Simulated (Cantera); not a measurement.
Source: NASA polynomial tables (part measured, part estimated), evaluated in Cantera. Values are per mole of reaction as written; species without (g) are pure solids or liquids, kept so even where they would boil at 1 bar.

**Question.** Between 498 and 1898 K, where is each reaction favourable under standard conditions?
- 2 Cr2O3 + 4 CrN ⇌ 4 Cr2N + 3 O2(g)

**Answer.** 
- 2 Cr2O3 + 4 CrN ⇌ 4 Cr2N + 3 O2(g): ΔG° is 1959 kJ at 498 K and 1213 kJ at 1898 K; it stays positive (K < 1). ΔH° is 2248 kJ and ΔS° 545 J/K at 1898 K.
